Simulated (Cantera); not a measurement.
Charge: 1 mol Ti(OiPr)4, 0.83 mol C3H8, 45 mol N2, at 2173 K and 20.0 Pa.

These are equilibrium values from Cantera (NASA tables, ideal gas, pure condensed phases), not measurements of a reactor. The feed counts by its element totals alone. TiC: taken at fixed stoichiometry. Kinetics and transport are ignored.

| species | before | after |
|---|---|---|
| N2 | 0.626 | 0.672 |
| H2 | 0.168 | 0.253 |
| CO | 0.0561 | 0.0602 |
| H | 0.140 | 0.00257 |
| HCN | 0.00894 | 0.0114 |
| Ti | 8.28e-5 | 1.86e-8 |
| CH4 | 1.57e-9 | 1.59e-5 |
| CN | 0.000252 | 3.91e-6 |
| C2H2 (acetylene) | 0.000370 | 0.000558 |
| HNC | 0.000678 | 0.000862 |
| C(graphite), mol | 8.74 | 8.60 |
| TiC(s), mol | 0.994 | 1.000 |
Gas species are given as mole fractions.

Name the change that produced these shifts.
A) N2 from 45 to 190 mol
B) temperature from 2173 K to 1898 K
C) pressure from 20.0 Pa to 13.3 mbar
D) pressure from 20.0 Pa to 0.890 bar

D, pressure from 20.0 Pa to 0.890 bar
